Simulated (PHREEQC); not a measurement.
Predominance of Fe at 25 °C: total Fe 0.002 mol/kgw, C(4) 0.0042, in an inert sodium salt; pH is set by adding NaOH or an inert acid, and the ionic strength runs from 0.12 to 0.27 mol/kgw over the map. No CO2 enters from the air. The second axis is pe, inside the stability field of water, with full redox equilibrium; C(-4) is shut off. The run lets Hematite, Siderite, Magnetite precipitate or redissolve, and no other solid.  Each point names the form that holds most of the Fe.

Equilibrium calculation in PHREEQC: ion-association model, wateq4f.dat.

At pe = 9, how does the predominant form change with pH (grid from 1 to 11, step 1)?

Fe+2 at pH 1; Hematite (solid) at pH 2 to 11.

At pe = -4, how does the predominant form change with pH (grid from 5 to 13, step 1)?

Fe+2 at pH 5; Siderite (solid) at pH 6; Magnetite (solid) at pH 7; Hematite (solid) at pH 8 to 13.

Phases and species missing from the database can't appear, and slow reactions may keep a real system off this map.  Solid Fe(OH)2 and iron metal are not in the database.
